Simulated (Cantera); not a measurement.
What does this Cantera script print?

```python
import numpy as np
import cantera as ct

gas_names = [...]  # 103 gases of nasa_gas.yaml made of C, Cl, H
cond_names = """
    C(gr) C6H6(L) C7H8(L) C8H18(L),n-octa
""".split()


# ... load() reads the species with a 1 bar reference pressure and builds the phases ...
atoms = {
    'CCl4': {'C': 1, 'CL': 4},
    'H2': {'H': 2},
}
top_T = {'C(gr)': 4500}  # K; cautious upper limits of use, not melting points


# ... equilibrate(T, P, feed) seeds the gas with the atoms and calls Mixture.equilibrate('TP', solver="vcs", rtol=1e-11, max_steps=5000) ...
results = []
feed = {'CCl4': 1, 'H2': 0.72}  # mol
P = 10000  # Pa
for T in [2500, 3000, 3500, 4000, 4500, 5000]:
    mix = equilibrate(T, P, feed)
    results.append((T, P, feed, dict(zip(mix.species_names, mix.species_moles))))
    x = sorted(zip(gas.X, gas.species_names), reverse=True)
    print(f"T = {T:g} K  P = {P:g} Pa  gas = {mix.phase_moles(0):.4g} mol")
    print("   x: " + "  ".join(f"{s} {v:.3e}" for v, s in x if v > 1e-05))
    print("   condensed (mol): " + ("  ".join(f"{mix.phase(i).name} {mix.phase_moles(i):.4g}"
          for i in range(1, mix.n_phases) if mix.phase_moles(i) > 1e-12) or "none"))
```

Result:

```
T = 2500 K  P = 10000 Pa  gas = 4 mol
   x: CL 6.375e-01  HCL 3.555e-01  CL2 3.469e-03  H 2.491e-03  H2 9.818e-04  C2HCL 4.409e-05  C2CL2 2.874e-05  C2H2,acetylene 1.062e-05
   condensed (mol): C(gr) 0.9992
T = 3000 K  P = 10000 Pa  gas = 4.345 mol
   x: CL 6.793e-01  HCL 2.398e-01  H 5.994e-02  H2 1.441e-02  C3 3.120e-03  C2H2,acetylene 8.965e-04  C2H 6.409e-04  C 5.068e-04  CL2 5.040e-04  C2HCL 3.351e-04  C2 3.169e-04  C5 5.710e-05  CCL 4.729e-05  C4H2 2.327e-05  C2CL2 2.215e-05  C4 1.054e-05
   condensed (mol): C(gr) 0.9358
T = 3500 K  P = 10000 Pa  gas = 5.475 mol
   x: CL 6.761e-01  H 1.845e-01  HCL 5.393e-02  C3 4.459e-02  C 1.587e-02  H2 9.764e-03  C2 9.348e-03  C2H 3.561e-03  C5 8.520e-04  C2H2,acetylene 5.984e-04  C4 2.771e-04  CCL 1.967e-04  C2HCL 1.194e-04  CL2 1.146e-04  CH 1.101e-04  C4H2 1.528e-05
   condensed (mol): none
T = 4000 K  P = 10000 Pa  gas = 6.053 mol
   x: CL 6.517e-01  H 2.240e-01  C 7.858e-02  C3 1.696e-02  C2 1.649e-02  HCL 8.822e-03  H2 1.975e-03  C2H 9.396e-04  CCL 2.054e-04  CH 1.450e-04  C4 6.377e-05  C5 4.745e-05  CL2 3.536e-05  C2H2,acetylene 1.695e-05
   condensed (mol): none
T = 4500 K  P = 10000 Pa  gas = 6.367 mol
   x: CL 6.263e-01  H 2.234e-01  C 1.400e-01  C2 6.744e-03  HCL 1.819e-03  C3 1.077e-03  H2 4.173e-04  CCL 1.071e-04  CH 7.899e-05  C2H 7.510e-05  C+ 1.420e-05  Electron 1.417e-05  CL2 1.389e-05
   condensed (mol): none
T = 5000 K  P = 10000 Pa  gas = 6.425 mol
   x: CL 6.219e-01  H 2.233e-01  C 1.523e-01  C2 1.546e-03  HCL 5.260e-04  H2 1.206e-04  Electron 7.672e-05  C+ 6.719e-05  CCL 4.448e-05  C3 3.825e-05  CH 3.335e-05  CL+ 1.222e-05
   condensed (mol): none
```

Cantera equilibrium calculation (NASA polynomials, part measured and part estimated; ideal gas, pure solids and liquids). The tables' values for CCl are old estimates; treat these amounts as uncertain.
